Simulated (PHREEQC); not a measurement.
Part of a PHREEQC output (ion-association model, wateq4f.dat) (species under 1e-09 mol/kgw left out):

```
Initial solution 1.

-----------------------------Solution composition------------------------------

	Elements           Molality       Moles

	K                 8.700e-03   8.700e-03
	Na                3.400e-01   3.400e-01
	P                 8.700e-03   8.700e-03
	S(6)              1.700e-01   1.700e-01

----------------------------Description of solution----------------------------

                                       pH  =   4.928      Charge balance
                                       pe  =   4.000
                        Activity of water  =   0.992
                 Ionic strength (mol/kgw)  =   4.221e-01
                       Mass of water (kg)  =   1.000e+00
                 Total alkalinity (eq/kg)  =  -4.560e-16
                       Temperature (°C)  =  87.00
                  Electrical balance (eq)  =   3.192e-15
 Percent error, 100*(Cat-|An|)/(Cat+|An|)  =   0.00
                               Iterations  =   8
                                  Total H  = 1.110298e+02
                                  Total O  = 5.622102e+01

----------------------------Distribution of species----------------------------

                                               Log       Log       Log    mole V
   Species          Molality    Activity  Molality  Activity     Gamma  cm³/mol

   H+              1.579e-05   1.181e-05    -4.802    -4.928    -0.126      0.00
   OH-             4.511e-08   2.762e-08    -7.346    -7.559    -0.213     (0)
   H2O             5.551e+01   9.919e-01     1.744    -0.004     0.000     18.63
K             8.700e-03
   K+              6.417e-03   3.987e-03    -2.193    -2.399    -0.207     (0)
   KSO4-           2.283e-03   1.536e-03    -2.641    -2.814    -0.172     (0)
   KHPO4-          4.607e-07   3.099e-07    -6.337    -6.509    -0.172     (0)
Na            3.400e-01
   Na+             2.940e-01   1.993e-01    -0.532    -0.701    -0.169     (0)
   NaSO4-          4.602e-02   3.096e-02    -1.337    -1.509    -0.172     (0)
   NaHPO4-         2.303e-05   1.549e-05    -4.638    -4.810    -0.172     (0)
P             8.700e-03
   H2PO4-          8.452e-03   5.685e-03    -2.073    -2.245    -0.172     (0)
   HPO4-2          2.081e-04   3.986e-05    -3.682    -4.399    -0.718     (0)
   NaHPO4-         2.303e-05   1.549e-05    -4.638    -4.810    -0.172     (0)
   H3PO4           1.653e-05   1.822e-05    -4.782    -4.739     0.042     (0)
   KHPO4-          4.607e-07   3.099e-07    -6.337    -6.509    -0.172     (0)
S(6)          1.700e-01
   SO4-2           1.215e-01   2.238e-02    -0.915    -1.650    -0.735     (0)
   NaSO4-          4.602e-02   3.096e-02    -1.337    -1.509    -0.172     (0)
   KSO4-           2.283e-03   1.536e-03    -2.641    -2.814    -0.172     (0)
   HSO4-           1.993e-04   1.289e-04    -3.700    -3.890    -0.189     (0)

------------------------------Saturation indices-------------------------------

  Phase               SI** log IAP   log K(360 K,   1 atm)

  H2(g)           -17.86    -21.23   -3.37  H2
  H2O(g)           -0.19     -0.00    0.18  H2O
  Mirabilite       -4.37     -3.09    1.28  Na2SO4:10H2O
  O2(g)           -30.26    -33.37   -3.11  O2
  Thenardite       -2.80     -3.05   -0.25  Na2SO4

**For a gas, SI = log10(fugacity). Fugacity = pressure * phi / 1 atm.
  For ideal gases, phi = 1.
```

Q: What share of the Na does its main species hold, and what mean charge does dissolved Na carry?

A: Na+ holds 86 % of the Na; over all its species the charge per Na is 0.73.

This is a speciation only: nothing precipitates in the calculation. Complexes and solids missing from the database can't appear. H3PO4, which wateq4f.dat lacks, is added to it with the constant of phreeqc.dat. At this temperature some constants are extrapolated from 25 °C, and those without enthalpy data are left unchanged. Rows of some solids may be left out of the saturation table. The pe isn't typed and stays at its default of 4, so the indices of metals, sulfur and redox gases mean little. Solids whose constants lack an enthalpy keep their 25 °C log K in the table.
